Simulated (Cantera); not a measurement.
Cantera run:

```python
import numpy as np
import cantera as ct

gas_names = """
    H2O O3 NH3 N2O H2
""".split()
cond_names = """
    ZrN(s) ZrN(L) Zr(a) Zr(b) Zr(L)
""".split()


# ... load() reads the species with a 1 bar reference pressure and builds the phases ...
species = {s.name: s for s in load("nasa_gas.yaml", gas_names) + load("nasa_condensed.yaml", cond_names)}
# Each term lists the table entries of one substance; the one whose range holds T is used.
reactions = {
    '2 ZrN + 3 H2O(g) = O3(g) + 2 Zr + 2 NH3(g)':
        [(-2, ['ZrN(s)', 'ZrN(L)']), (-3, ['H2O']), (1, ['O3']), (2, ['Zr(a)', 'Zr(b)', 'Zr(L)']), (2, ['NH3'])],
    'N2O(g) + H2(g) + 2 Zr = H2O(g) + 2 ZrN':
        [(-1, ['N2O']), (-1, ['H2']), (-2, ['Zr(a)', 'Zr(b)', 'Zr(L)']), (1, ['H2O']), (2, ['ZrN(s)', 'ZrN(L)'])],
}


def pick(names, T):
    return next(species[n] for n in names if species[n].thermo.min_temp <= T <= species[n].thermo.max_temp)


results = []
for label, terms in reactions.items():
    print(label)
    print("     T/K   dH/kJ  dS/(J/K)   dG/kJ   log10 K")
    for T in [2323, 2373, 2423, 2473, 2523, 2573, 2623, 2673, 2723]:
        used = [(nu, pick(names, T)) for nu, names in terms]
        dH = sum(nu * s.thermo.h(T) for nu, s in used) / 1e6
        dS = sum(nu * s.thermo.s(T) for nu, s in used) / 1e3
        dG = dH - T * dS / 1e3
        logK = -dG * 1e6 / (ct.gas_constant * T * np.log(10))
        results.append((label, T, dH, dS, dG, logK, [s.name for _, s in used]))
        print(f"{T:8g} {dH:8.1f} {dS:8.1f} {dG:8.1f} {logK:8.2f}")
```

Output:

```
2 ZrN + 3 H2O(g) = O3(g) + 2 Zr + 2 NH3(g)
     T/K   dH/kJ  dS/(J/K)   dG/kJ   log10 K
    2323   1552.2     70.9   1387.5   -31.20
    2373   1553.4     71.4   1384.0   -30.46
    2423   1554.6     71.9   1380.4   -29.76
    2473   1555.8     72.4   1376.8   -29.08
    2523   1557.0     72.9   1373.2   -28.43
    2573   1558.2     73.3   1369.5   -27.80
    2623   1559.5     73.8   1365.8   -27.20
    2673   1560.7     74.3   1362.1   -26.62
    2723   1562.0     74.8   1358.4   -26.06
N2O(g) + H2(g) + 2 Zr = H2O(g) + 2 ZrN
     T/K   dH/kJ  dS/(J/K)   dG/kJ   log10 K
    2323  -1095.8   -183.5   -669.7    15.06
    2373  -1095.9   -183.5   -660.5    14.54
    2423  -1096.0   -183.5   -651.3    14.04
    2473  -1096.0   -183.5   -642.1    13.56
    2523  -1095.9   -183.5   -633.0    13.10
    2573  -1095.9   -183.5   -623.8    12.66
    2623  -1095.8   -183.4   -614.6    12.24
    2673  -1095.6   -183.4   -605.4    11.83
    2723  -1095.5   -183.3   -596.3    11.44
```

Cantera with NASA thermochemical tables; ideal gases at 1 bar, condensed phases pure. ZrN: taken at fixed stoichiometry. Condensed species are held in their standard states even where they would react or evaporate.
